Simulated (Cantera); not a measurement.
Input: 1 mol CH3OH, 0.21 mol NH3, equilibrated at 75.0 Torr.

Cantera equilibrium calculation (NASA polynomials, part measured and part estimated; ideal gas, pure solids and liquids). Candidate condensed phases: C, C6H6, C7H8, C8H18, H2O; 136 gas species. Rates play no part. All values below are at 2398 K.

Base state: H2 0.643, CO 0.286, H 0.0400, N2 0.0301, H2O 6.73e-5, HCN 6.54e-5 (mole fractions); condensed: gas only.

**Question.** What changes in the equilibrium state with this change: NH3 from 0.21 to 2.6 mol?

**Answer.** 
| species | before | after |
|---|---|---|
| H2 | 0.643 | 0.684 |
| N2 | 0.0301 | 0.155 |
| CO | 0.286 | 0.119 |
| H | 0.0400 | 0.0412 |
| H2O | 6.73e-5 | 6.98e-5 |
| HCN | 6.54e-5 | 6.55e-5 |
